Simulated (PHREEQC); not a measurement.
Part of a PHREEQC output (ion-association model, phreeqc.dat) (species under 1e-09 mol/kgw left out):

```
Initial solution 1.

-----------------------------Solution composition------------------------------

	Elements           Molality       Moles

	Cl                1.302e-01   1.302e-01
	Fe(3)             3.400e-03   3.400e-03

----------------------------Description of solution----------------------------

                                       pH  =   1.010      Charge balance
                                       pe  =   4.000
    Specific Conductance (µS/cm,  25°C)  = 42196
                        Density (g/cm³)  =   0.99961
                               Volume (L)  =   1.00532
                        Activity of water  =   0.996
                 Ionic strength (mol/kgw)  =   1.335e-01
                       Mass of water (kg)  =   1.000e+00
                 Total alkalinity (eq/kg)  =  -1.268e-01
                       Temperature (°C)  =  25.00
                  Electrical balance (eq)  =   1.953e-12
 Percent error, 100*(Cat-|An|)/(Cat+|An|)  =   0.00
                               Iterations  =  15
                                  Total H  = 1.111325e+02
                                  Total O  = 5.550626e+01

----------------------------Distribution of species----------------------------

                                               Log       Log       Log    mole V
   Species          Molality    Activity  Molality  Activity     Gamma  cm³/mol

   H+              1.200e-01   9.767e-02    -0.921    -1.010    -0.090      0.00
   H2O             5.551e+01   9.957e-01     1.744    -0.002     0.000     18.07
Cl            1.302e-01
   Cl-             1.278e-01   9.529e-02    -0.893    -1.021    -0.128     18.38
   FeCl+2          1.721e-03   5.886e-04    -2.764    -3.230    -0.466     (0)
   FeCl2+          3.276e-04   2.506e-04    -3.485    -3.601    -0.116     (0)
   FeCl3           2.315e-06   2.388e-06    -5.635    -5.622     0.013     (0)
Fe(3)         3.400e-03
   FeCl+2          1.721e-03   5.886e-04    -2.764    -3.230    -0.466     (0)
   Fe+3            1.309e-03   2.045e-04    -2.883    -3.689    -0.806     (0)
   FeCl2+          3.276e-04   2.506e-04    -3.485    -3.601    -0.116     (0)
   FeOH+2          3.936e-05   1.346e-05    -4.405    -4.871    -0.466     (0)
   FeCl3           2.315e-06   2.388e-06    -5.635    -5.622     0.013     (0)
   Fe2(OH)2+4      3.510e-07   4.879e-09    -6.455    -8.312    -1.857     (0)
   Fe(OH)2+        5.897e-08   4.545e-08    -7.229    -7.342    -0.113     (0)

------------------------------Saturation indices-------------------------------

  Phase               SI** log IAP   log K(298 K,   1 atm)

  Fe(OH)3(a)       -5.56     -0.66    4.89  Fe(OH)3
  Goethite          0.34     -0.66   -1.00  FeOOH
  H2(g)           -10.07    -13.17   -3.10  H2
  H2O(g)           -1.50     -0.00    1.50  H2O
  Hematite          2.69     -1.32   -4.01  Fe2O3
  O2(g)           -63.15    -66.04   -2.89  O2

**For a gas, SI = log10(fugacity). Fugacity = pressure * phi / 1 atm.
  For ideal gases, phi = 1.
```

**Question.** What share of the Fe does its main species hold, and what mean charge does dissolved Fe carry?

**Answer.** FeCl+2 holds 51 % of the Fe; over all its species the charge per Fe is 2.29.

This is a speciation only: nothing precipitates in the calculation. Saturation is exceeded, for instance for Hematite (slow to form), Goethite (slow to form); the values hold only as long as no solid forms. Rows of some solids may be left out of the saturation table. The pe isn't typed and stays at its default of 4, so the indices of metals, sulfur and redox gases mean little. The printed conductance leaves out ions that have no diffusion coefficient in the database.
